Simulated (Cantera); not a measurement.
Cantera run:

```python
import numpy as np
import cantera as ct

gas_names = """
    C CN C2 CCN CNC C2N2 C3 C4 C4N2 C5 N N2 Si SiC SiC2 SiN Si2 Si2C Si2N Si3
""".split()
cond_names = """
    C(gr) Si(cr) Si(L) SiC(b) Si3N4(a)
""".split()


def load(file, names, dense=False):
    # The tables refer to 1 bar. Condensed volumes are neglected.
    table = {s.name: s for s in ct.Species.list_from_file(file)}
    out = []
    for n in names:
        d = dict(table[n].input_data)
        d["thermo"] = dict(d["thermo"], **{"reference-pressure": 1e5})
        if dense:
            d["equation-of-state"] = {"model": "constant-volume", "density": "1e6 g/cm^3"}
        out.append(ct.Species.from_dict(d))
    return out


gas = ct.Solution(thermo="ideal-gas", species=load("nasa_gas.yaml", gas_names))
cond = {s.name: ct.Solution(thermo="fixed-stoichiometry", species=[s], name=s.name)
        for s in load("nasa_condensed.yaml", cond_names, dense=True)}
atoms = {
    'SiC': {'Si': 1, 'C': 1},
    'Si': {'Si': 1},
    'N2': {'N': 2},
}
top_T = {'C(gr)': 4500, 'SiC(b)': 3050, 'Si3N4(a)': 2400}  # K; cautious upper limits of use, not melting points


def equilibrate(T, P, feed):
    n = {}
    for name, mol in feed.items():
        for a, k in atoms[name].items():
            n[a] = n.get(a, 0.0) + k * mol
    gas.TPX = T, P, n
    mass = sum(n.values()) * gas.mean_molecular_weight
    gas.equilibrate("TP")
    valid = [c for c in cond.values() if c.min_temp <= T <= top_T.get(c.name, c.max_temp)]
    mix = ct.Mixture([(gas, mass / gas.mean_molecular_weight)] + [(c, 0.0) for c in valid])
    mix.T, mix.P = T, P
    mix.equilibrate("TP", solver="vcs", rtol=1e-11, max_steps=5000)
    return mix


results = []
P = 3  # Pa
for T in [1450, 1550, 1650, 1750, 1850, 1950, 2050, 2150, 2250, 2350, 2450, 2550, 2650]:
    for m in [0.067, 0.18, 0.3, 0.41, 0.53, 0.64, 0.76, 0.87, 0.99, 1.1, 1.2, 1.3, 1.5]:
        feed = {'SiC': 1, 'Si': 0.0076, 'N2': m}  # mol
        mix = equilibrate(T, P, feed)
        results.append((T, P, feed, dict(zip(mix.species_names, mix.species_moles))))

for T, P, feed, n in results:
    print(f"{T:7g} {feed['N2']:10.4g}  " + (" + ".join(c for c in cond_names if n.get(c, 0) > 1e-12) or "gas only"))
```

Result:

```
   1450      0.067  SiC(b) + Si3N4(a)
   1450       0.18  SiC(b) + Si3N4(a)
   1450        0.3  SiC(b) + Si3N4(a)
   1450       0.41  SiC(b) + Si3N4(a)
   1450       0.53  SiC(b) + Si3N4(a)
   1450       0.64  SiC(b) + Si3N4(a)
   1450       0.76  SiC(b) + Si3N4(a)
   1450       0.87  SiC(b) + Si3N4(a)
   1450       0.99  SiC(b) + Si3N4(a)
   1450        1.1  SiC(b) + Si3N4(a)
   1450        1.2  SiC(b) + Si3N4(a)
   1450        1.3  SiC(b) + Si3N4(a)
   1450        1.5  SiC(b) + Si3N4(a)
   1550      0.067  Si(cr) + SiC(b)
   1550       0.18  Si(cr) + SiC(b)
   1550        0.3  Si(cr) + SiC(b)
   1550       0.41  Si(cr) + SiC(b)
   1550       0.53  Si(cr) + SiC(b)
   1550       0.64  Si(cr) + SiC(b)
   1550       0.76  Si(cr) + SiC(b)
   1550       0.87  Si(cr) + SiC(b)
   1550       0.99  Si(cr) + SiC(b)
   1550        1.1  Si(cr) + SiC(b)
   1550        1.2  Si(cr) + SiC(b)
   1550        1.3  Si(cr) + SiC(b)
   1550        1.5  Si(cr) + SiC(b)
   1650      0.067  Si(cr) + SiC(b)
   1650       0.18  Si(cr) + SiC(b)
   1650        0.3  Si(cr) + SiC(b)
   1650       0.41  Si(cr) + SiC(b)
   1650       0.53  Si(cr) + SiC(b)
   1650       0.64  Si(cr) + SiC(b)
   1650       0.76  Si(cr) + SiC(b)
   1650       0.87  SiC(b)
   1650       0.99  SiC(b)
   1650        1.1  SiC(b)
   1650        1.2  SiC(b)
   1650        1.3  SiC(b)
   1650        1.5  SiC(b)
   1750      0.067  Si(L) + SiC(b)
   1750       0.18  SiC(b)
   1750        0.3  SiC(b)
   1750       0.41  SiC(b)
   1750       0.53  SiC(b)
   1750       0.64  SiC(b)
   1750       0.76  SiC(b)
   1750       0.87  SiC(b)
   1750       0.99  SiC(b)
   1750        1.1  SiC(b)
   1750        1.2  SiC(b)
   1750        1.3  SiC(b)
   1750        1.5  SiC(b)
   1850      0.067  SiC(b)
   1850       0.18  SiC(b)
   1850        0.3  SiC(b)
   1850       0.41  SiC(b)
   1850       0.53  SiC(b)
   1850       0.64  SiC(b)
   1850       0.76  SiC(b)
   1850       0.87  SiC(b)
   1850       0.99  SiC(b)
   1850        1.1  SiC(b)
   1850        1.2  C(gr) + SiC(b)
   1850        1.3  C(gr) + SiC(b)
   1850        1.5  C(gr) + SiC(b)
   1950      0.067  SiC(b)
   1950       0.18  SiC(b)
   1950        0.3  C(gr) + SiC(b)
   1950       0.41  C(gr) + SiC(b)
   1950       0.53  C(gr) + SiC(b)
   1950       0.64  C(gr) + SiC(b)
   1950       0.76  C(gr) + SiC(b)
   1950       0.87  C(gr) + SiC(b)
   1950       0.99  C(gr) + SiC(b)
   1950        1.1  C(gr) + SiC(b)
   1950        1.2  C(gr) + SiC(b)
   1950        1.3  C(gr) + SiC(b)
   1950        1.5  C(gr) + SiC(b)
   2050      0.067  C(gr) + SiC(b)
   2050       0.18  C(gr) + SiC(b)
   2050        0.3  C(gr) + SiC(b)
   2050       0.41  C(gr) + SiC(b)
   2050       0.53  C(gr) + SiC(b)
   2050       0.64  C(gr) + SiC(b)
   2050       0.76  C(gr) + SiC(b)
   2050       0.87  C(gr) + SiC(b)
   2050       0.99  C(gr) + SiC(b)
   2050        1.1  C(gr) + SiC(b)
   2050        1.2  C(gr) + SiC(b)
   2050        1.3  C(gr) + SiC(b)
   2050        1.5  C(gr) + SiC(b)
   2150      0.067  C(gr) + SiC(b)
   2150       0.18  C(gr) + SiC(b)
   2150        0.3  C(gr)
   2150       0.41  C(gr)
   2150       0.53  C(gr)
   2150       0.64  C(gr)
   2150       0.76  C(gr)
   2150       0.87  C(gr)
   2150       0.99  C(gr)
   2150        1.1  C(gr)
   2150        1.2  C(gr)
   2150        1.3  C(gr)
   2150        1.5  C(gr)
   2250      0.067  C(gr)
   2250       0.18  C(gr)
   2250        0.3  C(gr)
   2250       0.41  C(gr)
   2250       0.53  C(gr)
   2250       0.64  C(gr)
   2250       0.76  C(gr)
   2250       0.87  C(gr)
   2250       0.99  C(gr)
   2250        1.1  C(gr)
   2250        1.2  C(gr)
   2250        1.3  C(gr)
   2250        1.5  C(gr)
   2350      0.067  C(gr)
   2350       0.18  C(gr)
   2350        0.3  C(gr)
   2350       0.41  C(gr)
   2350       0.53  C(gr)
   2350       0.64  C(gr)
   2350       0.76  C(gr)
   2350       0.87  C(gr)
   2350       0.99  C(gr)
   2350        1.1  C(gr)
   2350        1.2  C(gr)
   2350        1.3  C(gr)
   2350        1.5  C(gr)
   2450      0.067  C(gr)
   2450       0.18  C(gr)
   2450        0.3  C(gr)
   2450       0.41  C(gr)
   2450       0.53  C(gr)
   2450       0.64  C(gr)
   2450       0.76  C(gr)
   2450       0.87  C(gr)
   2450       0.99  C(gr)
   2450        1.1  C(gr)
   2450        1.2  C(gr)
   2450        1.3  C(gr)
   2450        1.5  C(gr)
   2550      0.067  C(gr)
   2550       0.18  C(gr)
   2550        0.3  C(gr)
   2550       0.41  C(gr)
   2550       0.53  C(gr)
   2550       0.64  C(gr)
   2550       0.76  C(gr)
   2550       0.87  C(gr)
   2550       0.99  C(gr)
   2550        1.1  C(gr)
   2550        1.2  C(gr)
   2550        1.3  C(gr)
   2550        1.5  C(gr)
   2650      0.067  gas only
   2650       0.18  gas only
   2650        0.3  gas only
   2650       0.41  gas only
   2650       0.53  gas only
   2650       0.64  gas only
   2650       0.76  gas only
   2650       0.87  gas only
   2650       0.99  gas only
   2650        1.1  gas only
   2650        1.2  gas only
   2650        1.3  gas only
   2650        1.5  gas only
```

Equilibrium computed with Cantera from the NASA thermochemical tables; the gas is ideal and each condensed phase is pure. N2 is the only nitrogen source here; it is nearly inert below about 1500 K, so the nitride shown seldom forms there in practice. Mutual solubility and eutectic melting of coexisting phases are not modelled.
